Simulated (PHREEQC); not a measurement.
Predominance of Si at 25 °C: total Si 1e-05 mol/kgw, S(6) 0.0037, in an inert sodium salt; pH is set by adding NaOH or an inert acid, and the ionic strength runs from 0.016 to 0.33 mol/kgw over the map. No CO2 enters from the air. The second axis is log10 of total F in mol/kgw; Si is present as Si, under 0.21 atm of O2. Solids allowed: Quartz. Others were left out.  Each point names the form that holds most of the Si.

Equilibrium calculation in PHREEQC: ion-association model, wateq4f.dat.

```
log total F | pH from 2 to 12 in steps of 0.83
    -1 | 3 3 3 3 3 1 1 1 1 1 2 2 2
 -1.42 | 3 3 3 3 1 1 1 1 1 1 2 2 2
 -1.83 | 3 3 3 3 1 1 1 1 1 1 2 2 2
 -2.25 | 3 3 3 1 1 1 1 1 1 1 2 2 2
 -2.67 | 1 1 1 1 1 1 1 1 1 1 2 2 2
 -3.08 | 1 1 1 1 1 1 1 1 1 1 2 2 2
  -3.5 | 1 1 1 1 1 1 1 1 1 1 2 2 2
 -3.92 | 1 1 1 1 1 1 1 1 1 1 2 2 2
 -4.33 | 1 1 1 1 1 1 1 1 1 1 2 2 2
 -4.75 | 1 1 1 1 1 1 1 1 1 1 2 2 2
 -5.17 | 1 1 1 1 1 1 1 1 1 1 2 2 2
 -5.58 | 1 1 1 1 1 1 1 1 1 1 2 2 2
    -6 | 1 1 1 1 1 1 1 1 1 1 2 2 2
```

Key: 1 = H4SiO4 (aq), 2 = H3SiO4-, 3 = SiF6-2.

Phases and species missing from the database can't appear, and slow reactions may keep a real system off this map. SiF6-2 is the database's only silicon fluoride.
